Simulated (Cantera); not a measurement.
A closed system holds: 1 mol SiC, 0.008 mol H2O, 2.2 mol H2.

Cantera equilibrium calculation (NASA polynomials, part measured and part estimated; ideal gas, pure solids and liquids). Candidate condensed phases: C, C6H6, C7H8, C8H18, H2O, Si, SiC, SiO2; 123 gas species. Mutual solubility and eutectic melting of coexisting phases are not modelled. The tables hold silica as quartz up to 1696 K and as liquid above; real silica turns to tridymite and cristobalite and melts near 1996 K. Gases not in the tables: Si(OH)4. Kinetics and transport are ignored.

Stable condensed phases, one row left out:

```
T in K \ P in Pa
            0.10    0.60     3.6      22     130     770    4600   28000  170000 1000000
   1948        A       B       B       B       C       C       C       C       C       C
   1848        B       B       B       C       C       C       C       C       C       C
   1748        B       B       C       C       C       C       C       C       C       D
   1548        C       C       C       C       C       C       C       C       D       D
   1448        C       C       C       C       C       C       D       D       D       D
   1348        C       C       C       C       C       D       D       D       D       D
   1248        C       C       C       C       D       D       D       D       D       D
   1148        C       C       D       D       D       D       E       D       D       D
   1048        D       D       D       D       E       E       D       D       D       D
    948        D       D       E       E       E       E       D       D       D       D
```

A: C; B: C + SiC; C: SiC; D: SiC + SiO2; E: C + SiC + SiO2.

Task: Give the row for 1648 K.

Result: 0.10: SiC; 0.60: SiC; 3.6: SiC; 22: SiC; 130: SiC; 770: SiC; 4600: SiC; 28000: SiC; 170000: SiC + SiO2; 1000000: SiC + SiO2.
